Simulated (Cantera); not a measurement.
# Metals in furnace atmospheres: Fe + NH3 + CO

Input: 1 mol Fe, 0.18 mol NH3, a varied amount of CO, at 1323.15 K and 66.0 Pa.

Equilibrium computed with Cantera from the NASA thermochemical tables; the gas is ideal and each condensed phase is pure. Candidate condensed phases: C, C6H6, C7H8, C8H18, Fe, Fe(CO)5, FeO, Fe(OH)2, Fe(OH)3, Fe2O3, Fe3O4, H2O; 140 gas species. Equilibrium is a limit: real reactors are often held back by kinetics, nucleation or transport.

```json
[
 {"n(CO) (mol)": "2.9", "log p CO": "-3.23", "log p H2": "-4.26", "log p N2": "-4.74", "log p H": "-7.93", "log p HCN": "-8.45", "log p CO2": "-8.51", "n Fe(γ)": "1.000"},
 {"n(CO) (mol)": "3.7", "log p CO": "-3.22", "log p H2": "-4.36", "log p N2": "-4.83", "log p H": "-7.98", "log p HCN": "-8.49", "log p CO2": "-8.54", "n Fe(γ)": "1.000"},
 {"n(CO) (mol)": "4.7", "log p CO": "-3.21", "log p H2": "-4.45", "log p N2": "-4.93", "log p H": "-8.03", "log p HCN": "-8.54", "log p CO2": "-8.57", "n Fe(γ)": "1.000"},
 {"n(CO) (mol)": "6", "log p CO": "-3.21", "log p H2": "-4.55", "log p N2": "-5.03", "log p H": "-8.08", "log p HCN": "-8.59", "log p CO2": "-8.61", "n Fe(γ)": "1.000"},
 {"n(CO) (mol)": "7.6", "log p CO": "-3.20", "log p H2": "-4.65", "log p N2": "-5.13", "log p H": "-8.12", "log p HCN": "-8.63", "log p CO2": "-8.65", "n Fe(γ)": "1.000"},
 {"n(CO) (mol)": "9.7", "log p CO": "-3.20", "log p H2": "-4.75", "log p N2": "-5.23", "log p H": "-8.17", "log p HCN": "-8.68", "log p CO2": "-8.70", "n Fe(γ)": "1.000"},
 {"n(CO) (mol)": "12", "log p CO": "-3.19", "log p H2": "-4.84", "log p N2": "-5.32", "log p H": "-8.22", "log p HCN": "-8.73", "log p CO2": "-8.74", "n Fe(γ)": "1.000"},
 {"n(CO) (mol)": "16", "log p CO": "-3.19", "log p H2": "-4.96", "log p N2": "-5.44", "log p H": "-8.28", "log p HCN": "-8.79", "log p CO2": "-8.78", "n Fe(γ)": "1.000"}
]
```
log p: log10 of the partial pressure in bar; n: condensed amount in mol.

From 2.9 mol CO to 16 mol CO the condensed part is Fe(γ). The main Fe-bearing gas is Fe throughout.
